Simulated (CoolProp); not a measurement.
The fluid at 314.17 K and 4.06 MPa is throttled through a valve to 0.553 MPa with no heat exchange. The same conditions are run with several fluids, on thermodynamics alone (safety and materials aside).

The numbers come from the reference Helmholtz-energy equation of state of each fluid (acetone: Lemmon 2006; R227EA: Lemmon 2016; p-xylene: Zhou 2012; tetradecamethylhexasiloxane (MD4M): Thol 2019; tetrahydrofuran: Fiedler 2023) in CoolProp.

**Question.** Rank acetone, R227EA, p-xylene, tetradecamethylhexasiloxane (MD4M), tetrahydrofuran by temperature change (K), highest first.

**Answer.** p-xylene (+1.6), tetradecamethylhexasiloxane (MD4M) (+1.5), tetrahydrofuran (+1.4), acetone (+1.1), R227EA (-9.5)

```tsv
fluid	final phase	final density (kg/m³)
acetone	liquid	766
R227EA	two-phase, vapour fraction 0.105	328
p-xylene	liquid	842
tetradecamethylhexasiloxane (MD4M)	liquid	870
tetrahydrofuran	liquid	863
```
